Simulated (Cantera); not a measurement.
What does this Cantera script print?

```python
import numpy as np
import cantera as ct

gas_names = [...]  # 123 gases of nasa_gas.yaml made of C, H, O, Si
cond_names = """
    C(gr) C6H6(L) C7H8(L) C8H18(L),n-octa H2O(s) H2O(L) Si(cr) Si(L) SiC(b) SiO2(Lqz) SiO2(hqz) SiO2(L)
""".split()


# ... load() reads the species with a 1 bar reference pressure and builds the phases ...
atoms = {
    'SiC': {'Si': 1, 'C': 1},
    'H2O': {'H': 2, 'O': 1},
    'H2': {'H': 2},
}
top_T = {'C(gr)': 4500, 'SiC(b)': 3050}  # K; cautious upper limits of use, not melting points


# ... equilibrate(T, P, feed) seeds the gas with the atoms and calls Mixture.equilibrate('TP', solver="vcs", rtol=1e-11, max_steps=5000) ...
results = []
P = 40  # Pa
for T in [1323, 1423, 1523, 1623, 1723, 1823, 1923, 2023, 2123, 2223]:
    for m in [4.1, 5.6, 7.5, 10, 14, 18, 25, 34, 45, 61, 82, 110, 150]:
        feed = {'SiC': 1, 'H2O': 0.023, 'H2': m}  # mol
        mix = equilibrate(T, P, feed)
        results.append((T, P, feed, dict(zip(mix.species_names, mix.species_moles))))

for T, P, feed, n in results:
    print(f"{T:7g} {feed['H2']:10.4g}  " + (" + ".join(c for c in cond_names if n.get(c, 0) > 1e-12) or "gas only"))
```

Output:

```
   1323        4.1  SiC(b)
   1323        5.6  SiC(b)
   1323        7.5  SiC(b)
   1323         10  SiC(b)
   1323         14  SiC(b)
   1323         18  SiC(b)
   1323         25  SiC(b)
   1323         34  SiC(b)
   1323         45  SiC(b)
   1323         61  SiC(b)
   1323         82  SiC(b)
   1323        110  SiC(b)
   1323        150  SiC(b)
   1423        4.1  SiC(b)
   1423        5.6  SiC(b)
   1423        7.5  SiC(b)
   1423         10  SiC(b)
   1423         14  SiC(b)
   1423         18  SiC(b)
   1423         25  SiC(b)
   1423         34  SiC(b)
   1423         45  SiC(b)
   1423         61  SiC(b)
   1423         82  SiC(b)
   1423        110  SiC(b)
   1423        150  SiC(b)
   1523        4.1  SiC(b)
   1523        5.6  SiC(b)
   1523        7.5  SiC(b)
   1523         10  SiC(b)
   1523         14  SiC(b)
   1523         18  SiC(b)
   1523         25  SiC(b)
   1523         34  SiC(b)
   1523         45  SiC(b)
   1523         61  SiC(b)
   1523         82  SiC(b)
   1523        110  SiC(b)
   1523        150  SiC(b)
   1623        4.1  SiC(b)
   1623        5.6  SiC(b)
   1623        7.5  SiC(b)
   1623         10  SiC(b)
   1623         14  SiC(b)
   1623         18  SiC(b)
   1623         25  SiC(b)
   1623         34  SiC(b)
   1623         45  SiC(b)
   1623         61  SiC(b)
   1623         82  SiC(b)
   1623        110  SiC(b)
   1623        150  SiC(b)
   1723        4.1  SiC(b)
   1723        5.6  SiC(b)
   1723        7.5  SiC(b)
   1723         10  SiC(b)
   1723         14  SiC(b)
   1723         18  SiC(b)
   1723         25  SiC(b)
   1723         34  SiC(b)
   1723         45  SiC(b)
   1723         61  SiC(b)
   1723         82  SiC(b)
   1723        110  SiC(b)
   1723        150  SiC(b)
   1823        4.1  SiC(b)
   1823        5.6  SiC(b)
   1823        7.5  SiC(b)
   1823         10  SiC(b)
   1823         14  SiC(b)
   1823         18  SiC(b)
   1823         25  SiC(b)
   1823         34  SiC(b)
   1823         45  SiC(b)
   1823         61  SiC(b)
   1823         82  SiC(b)
   1823        110  SiC(b)
   1823        150  SiC(b)
   1923        4.1  SiC(b)
   1923        5.6  SiC(b)
   1923        7.5  SiC(b)
   1923         10  SiC(b)
   1923         14  SiC(b)
   1923         18  SiC(b)
   1923         25  C(gr) + SiC(b)
   1923         34  C(gr) + SiC(b)
   1923         45  C(gr) + SiC(b)
   1923         61  C(gr) + SiC(b)
   1923         82  C(gr) + SiC(b)
   1923        110  C(gr) + SiC(b)
   1923        150  C(gr) + SiC(b)
   2023        4.1  C(gr) + SiC(b)
   2023        5.6  C(gr) + SiC(b)
   2023        7.5  C(gr) + SiC(b)
   2023         10  C(gr) + SiC(b)
   2023         14  C(gr) + SiC(b)
   2023         18  C(gr) + SiC(b)
   2023         25  C(gr) + SiC(b)
   2023         34  C(gr) + SiC(b)
   2023         45  C(gr) + SiC(b)
   2023         61  C(gr) + SiC(b)
   2023         82  C(gr) + SiC(b)
   2023        110  C(gr)
   2023        150  C(gr)
   2123        4.1  C(gr) + SiC(b)
   2123        5.6  C(gr) + SiC(b)
   2123        7.5  C(gr) + SiC(b)
   2123         10  C(gr) + SiC(b)
   2123         14  C(gr) + SiC(b)
   2123         18  C(gr) + SiC(b)
   2123         25  C(gr)
   2123         34  C(gr)
   2123         45  C(gr)
   2123         61  C(gr)
   2123         82  C(gr)
   2123        110  C(gr)
   2123        150  C(gr)
   2223        4.1  C(gr) + SiC(b)
   2223        5.6  C(gr)
   2223        7.5  C(gr)
   2223         10  C(gr)
   2223         14  C(gr)
   2223         18  C(gr)
   2223         25  C(gr)
   2223         34  C(gr)
   2223         45  C(gr)
   2223         61  C(gr)
   2223         82  C(gr)
   2223        110  C(gr)
   2223        150  C(gr)
```

Equilibrium computed with Cantera from the NASA thermochemical tables; the gas is ideal and each condensed phase is pure.
